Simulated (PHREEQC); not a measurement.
Part of a PHREEQC output (ion-association model, wateq4f.dat) (species under 1e-09 mol/kgw left out):

```
Initial solution 1.

-----------------------------Solution composition------------------------------

	Elements           Molality       Moles

	Cs                6.200e-03   6.200e-03
	K                 7.200e-03   7.200e-03
	P                 2.400e-03   2.400e-03

----------------------------Description of solution----------------------------

                                       pH  =  11.989      Charge balance
                                       pe  =   4.000
                        Activity of water  =   1.000
                 Ionic strength (mol/kgw)  =   1.783e-02
                       Mass of water (kg)  =   1.000e+00
                 Total alkalinity (eq/kg)  =   1.100e-02
                       Temperature (°C)  =  20.00
                  Electrical balance (eq)  =  -2.108e-16
 Percent error, 100*(Cat-|An|)/(Cat+|An|)  =  -0.00
                               Iterations  =  10
                                  Total H  = 1.110214e+02
                                  Total O  = 5.552339e+01

----------------------------Distribution of species----------------------------

                                               Log       Log       Log    mole V
   Species          Molality    Activity  Molality  Activity     Gamma  cm³/mol

   OH-             7.575e-03   6.619e-03    -2.121    -2.179    -0.059     (0)
   H2O             5.551e+01   9.996e-01     1.744    -0.000     0.000     18.05
Cs            6.200e-03
   Cs+             6.200e-03   5.439e-03    -2.208    -2.264    -0.057     (0)
K             7.200e-03
   K+              7.189e-03   6.286e-03    -2.143    -2.202    -0.058     (0)
   KHPO4-          1.138e-05   1.003e-05    -4.944    -4.999    -0.055     (0)
P             2.400e-03
   HPO4-2          1.364e-03   8.185e-04    -2.865    -3.087    -0.222     (0)
   PO4-3           1.025e-03   3.252e-04    -2.989    -3.488    -0.499     (0)
   KHPO4-          1.138e-05   1.003e-05    -4.944    -4.999    -0.055     (0)
   H2PO4-          1.577e-08   1.391e-08    -7.802    -7.857    -0.055     (0)

------------------------------Saturation indices-------------------------------

  Phase               SI** log IAP   log K(293 K,   1 atm)

  H2(g)           -31.98    -35.11   -3.13  H2
  H2O(g)           -1.64     -0.00    1.64  H2O
  O2(g)           -20.95    -23.81   -2.85  O2

**For a gas, SI = log10(fugacity). Fugacity = pressure * phi / 1 atm.
  For ideal gases, phi = 1.
```

What share of the P does its main species hold, and what mean charge does dissolved P carry?

HPO4-2 holds 57 % of the P; over all its species the charge per P is -2.42.

Precipitation was switched off in this run. H3PO4, which wateq4f.dat lacks, is added to it with the constant of phreeqc.dat. Rows of some solids may be left out of the saturation table. The pe isn't typed and stays at its default of 4, so the indices of metals, sulfur and redox gases mean little.
